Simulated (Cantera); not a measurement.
Standard-state values (1 bar) from the NASA 1993 polynomials, evaluated with Cantera. Values are per mole of reaction as written; species without (g) are pure solids or liquids, kept so even where they would boil at 1 bar. ZrN: taken at fixed stoichiometry.

N₂O(g) + 2 Zr ⇌ 2 ZrN + O(g), with ΔH° = -562.9 kJ and ΔS° = -58.8 J/K at 300 K.

Q: How far is the shortcut ΔG° ≈ ΔH°(300 K) − T·ΔS°(300 K) from the full temperature-dependent value at 1673, 1723, 1773, 1823, 1873, 1923, 1973, 2023, 2073 K?

A: 
```csv
T (K),shortcut (kJ),full (kJ),difference (kJ),difference in log10 K,condensed phases
1673,-464.6,-482.5,17.9,-0.56,"Zr(β), ZrN(s)"
1723,-461.7,-480.4,18.8,-0.57,"Zr(β), ZrN(s)"
1773,-458.7,-478.4,19.7,-0.58,"Zr(β), ZrN(s)"
1823,-455.8,-476.4,20.6,-0.59,"Zr(β), ZrN(s)"
1873,-452.8,-474.3,21.5,-0.60,"Zr(β), ZrN(s)"
1923,-449.9,-472.4,22.5,-0.61,"Zr(β), ZrN(s)"
1973,-447.0,-470.4,23.4,-0.62,"Zr(β), ZrN(s)"
2023,-444.0,-468.4,24.4,-0.63,"Zr(β), ZrN(s)"
2073,-441.1,-466.5,25.4,-0.64,"Zr(β), ZrN(s)"
```
The shortcut ignores heat capacities and the phase changes listed.
